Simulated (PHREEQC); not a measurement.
A solution holds 4.7 mmol/kgw CuSO4, 52 mmol/kgw HCl and 7.6 mmol/kgw NaCl, at 25 °C. Closed to the air; pH follows from the charge balance.

Model: ion-association model, wateq4f.dat, run in PHREEQC.

Q: Give the saturation index SI = log(IAP/K) of Chalcanthite (CuSO4:5H2O), Halite (NaCl), before anything precipitates. Which could form?

A: Chalcanthite -3.32; Halite -5.13. All of them are undersaturated. (pH 1.39.)

A positive SI says that a solid can form, not how fast.
